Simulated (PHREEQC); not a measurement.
Synthetic water in mg/L, 20 °C, pH 6.49, pe 12.4:

```json
[
 {"constituent": "Na", "mg/L": "3.06"},
 {"constituent": "K", "mg/L": "0.376"},
 {"constituent": "Ca", "mg/L": "8.46"},
 {"constituent": "Mg", "mg/L": "10.3"},
 {"constituent": "Cl", "mg/L": "3.95"},
 {"constituent": "S(6) as SO4", "mg/L": "51.7"},
 {"constituent": "Alkalinity as HCO3", "mg/L": "9.1"},
 {"constituent": "Ba", "mg/L": "0.735"},
 {"constituent": "Li", "mg/L": "0.00267"},
 {"constituent": "Si as SiO2", "mg/L": "0.0374"},
 {"constituent": "Cd", "mg/L": "0.597"}
]
```

Na is adjusted to close the charge balance.
Valence states are taken as typed.

Equilibrium calculation in PHREEQC: ion-association model, phreeqc.dat.

Precipitation was switched off in this run.

Problem. Order these Ca species by the share of Ca that they hold, largest first: CaSO4, Ca+2, CaHCO3+.

Solution. Ca+2 (95 %), CaSO4 (5.3 %), CaHCO3+ (0.13 %)

Problem. Order these Mg species by the share of Mg that they hold, largest first: Mg+2, MgSO4, MgHCO3+.

Solution. Mg+2 (94 %), MgSO4 (6.3 %), MgHCO3+ (0.13 %)

The pH is 6.49 and the ionic strength 0.00236 mol/kgw. The solution is supersaturated, for example in Barite, so a real one may precipitate; this is no full list.
